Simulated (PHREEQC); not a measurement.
Part of a PHREEQC output (ion-association model, phreeqc.dat) (species under 1e-09 mol/kgw left out):

```
Initial solution 1.

-----------------------------Solution composition------------------------------

	Elements           Molality       Moles

	Cl                5.010e-01   5.010e-01
	K                 4.800e-01   4.800e-01
	N(-3)             2.100e-02   2.100e-02
	Na                2.200e-02   2.200e-02
	S(6)              1.100e-02   1.100e-02

----------------------------Description of solution----------------------------

                                       pH  =   5.691      Charge balance
                                       pe  =   4.000
    Specific Conductance (µS/cm,  25°C)  = 54143
                        Density (g/cm³)  =   1.02058
                               Volume (L)  =   1.01753
                        Activity of water  =   0.982
                 Ionic strength (mol/kgw)  =   5.250e-01
                       Mass of water (kg)  =   1.000e+00
                 Total alkalinity (eq/kg)  =   1.153e-13
                       Temperature (°C)  =  25.00
                  Electrical balance (eq)  =   1.362e-11
 Percent error, 100*(Cat-|An|)/(Cat+|An|)  =   0.00
                               Iterations  =   5
                                  Total H  = 1.110964e+02
                                  Total O  = 5.555022e+01

----------------------------Distribution of species----------------------------

                                               Log       Log       Log    mole V
   Species          Molality    Activity  Molality  Activity     Gamma  cm³/mol

   H+              2.669e-06   2.036e-06    -5.574    -5.691    -0.118      0.00
   OH-             7.770e-09   4.884e-09    -8.110    -8.311    -0.202     -2.88
   H2O             5.551e+01   9.825e-01     1.744    -0.008     0.000     18.07
Cl            5.010e-01
   Cl-             5.010e-01   3.240e-01    -0.300    -0.489    -0.189     18.71
K             4.800e-01
   K+              4.759e-01   3.047e-01    -0.322    -0.516    -0.194      9.57
   KSO4-           4.068e-03   2.804e-03    -2.391    -2.552    -0.162     34.76
N(-3)         2.100e-02
   NH4+            2.072e-02   1.215e-02    -1.684    -1.915    -0.232     18.39
   NH4SO4-         2.791e-04   2.050e-04    -3.554    -3.688    -0.134     39.53
   NH3             3.014e-06   3.402e-06    -5.521    -5.468     0.053     24.42
Na            2.200e-02
   Na+             2.185e-02   1.567e-02    -1.661    -1.805    -0.144     -0.61
   NaSO4-          1.492e-04   1.028e-04    -3.826    -3.988    -0.162     20.25
S(6)          1.100e-02
   SO4-2           6.503e-03   1.310e-03    -2.187    -2.883    -0.696     17.13
   KSO4-           4.068e-03   2.804e-03    -2.391    -2.552    -0.162     34.76
   NH4SO4-         2.791e-04   2.050e-04    -3.554    -3.688    -0.134     39.53
   NaSO4-          1.492e-04   1.028e-04    -3.826    -3.988    -0.162     20.25
   HSO4-           3.529e-07   2.592e-07    -6.452    -6.586    -0.134     40.89

------------------------------Saturation indices-------------------------------

  Phase               SI** log IAP   log K(298 K,   1 atm)

  H2(g)           -19.43    -22.53   -3.10  H2
  H2O(g)           -1.51     -0.01    1.50  H2O
  Halite           -3.86     -2.29    1.57  NaCl
  NH3(g)           -7.26     -5.47    1.80  NH3
  O2(g)           -44.44    -47.33   -2.89  O2
  Sylvite          -1.91     -1.01    0.90  KCl

**For a gas, SI = log10(fugacity). Fugacity = pressure * phi / 1 atm.
  For ideal gases, phi = 1.
```

Q: What share of the N does its main species hold, and what mean charge does dissolved N carry?

A: NH4+ holds 99 % of the N; over all its species the charge per N is 0.97.

No solid was allowed to form. Rows of some solids may be left out of the saturation table. The pe isn't typed and stays at its default of 4, so the indices of metals, sulfur and redox gases mean little.
